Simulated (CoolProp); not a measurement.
A single-stage vapour-compression cycle with the fluid: evaporating at 219.15 K (dew point), condensing at 256.15 K (bubble point), superheat 2 K, subcooling 8 K, compressor efficiency 0.85, no pressure losses. The same conditions are run with several fluids, on thermodynamics alone (safety and materials aside).

Computed with CoolProp (reference Helmholtz-energy equation of state of each fluid (C2F6 (R116): Lemmon 2006; R124: de Vries 1995; R1234ze(E): Thol 2016; hydrogen sulfide: Lemmon 2006; R1123: Akasaka 2020; R115: Lemmon 2016)).

```json
[
 {"fluid": "C2F6 (R116)", "cooling COP": "4.15", "pressure ratio": "3.64", "discharge temperature (K)": "260.4", "refrigerating effect (kJ/kg)": "75.9", "volumetric capacity (kJ/m³)": "1990"},
 {"fluid": "R124", "cooling COP": "?", "pressure ratio": "7.07", "discharge temperature (K)": "274.5", "refrigerating effect (kJ/kg)": "156", "volumetric capacity (kJ/m³)": "135"},
 {"fluid": "R1234ze(E)", "cooling COP": "4.63", "pressure ratio": "6.72", "discharge temperature (K)": "272.7", "refrigerating effect (kJ/kg)": "180", "volumetric capacity (kJ/m³)": "185"},
 {"fluid": "hydrogen sulfide", "cooling COP": "4.40", "pressure ratio": "4.39", "discharge temperature (K)": "?", "refrigerating effect (kJ/kg)": "483", "volumetric capacity (kJ/m³)": "1270"},
 {"fluid": "R1123", "cooling COP": "4.51", "pressure ratio": "4.39", "discharge temperature (K)": "282.0", "refrigerating effect (kJ/kg)": "183", "volumetric capacity (kJ/m³)": "?"},
 {"fluid": "R115", "cooling COP": "?", "pressure ratio": "4.99", "discharge temperature (K)": "261.6", "refrigerating effect (kJ/kg)": "105", "volumetric capacity (kJ/m³)": "448"}
]
```

Q: Fill in the missing entries.

A: 
- R124, cooling COP: 4.65
- hydrogen sulfide, discharge temperature (K): 334.7
- R1123, volumetric capacity (kJ/m³): 1240
- R115, cooling COP: 4.53
